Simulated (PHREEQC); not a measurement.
**Acid mine or pickling water**

A made-up water analysis in mmol/kgw, 25 °C, pH 3.68, pe 10.4: Na 1.58; K 0.000502; Ca 4.83; Mg 0.978; Cl 1.81; S(6) 5.81; B 0.145; Zn 0.0228; Ba 0.02.

Valence states are taken as typed.

Equilibrium calculation in PHREEQC: ion-association model, phreeqc.dat.

No solid was allowed to form.

Question: Predict the ionic strength, charge-balance error.

Answer: ionic strength 0.0198 mol/kgw; charge-balance error 0.7 %.

Question: In which forms is Zn present?

Answer: Zn+2 73 %, ZnSO4 26 %, Zn(SO4)2-2 0.9 % of the Zn.

Saturation is exceeded, for instance for Barite; the values hold only as long as no solid forms.
